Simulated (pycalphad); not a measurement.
Source of the numbers: pycalphad with the COST 507 light-alloy database (1999); pressure 1 atm. The data set is of 1999 and partly superseded. Not assessed as a whole: an extrapolation from subsystems, which can miss ternary compounds.

## Al-14.83Cu-2.9Si (at.%): equilibrium cooling sequence

| T (K) | phases above | phases below |
|---|---|---|
| 821.0 | liquid | fcc + liquid |
| 806.2 | fcc + liquid | ALCU_THETA + fcc + liquid |
| 785.2 | ALCU_THETA + fcc + liquid | ALCU_THETA + diamond (Si) + fcc |

Changes were sought between steps of 50 K, so a narrower field can be missed.

Database names, with the compositions (at.%) that they take in these runs: ALCU_THETA: Al 67 Cu 32.
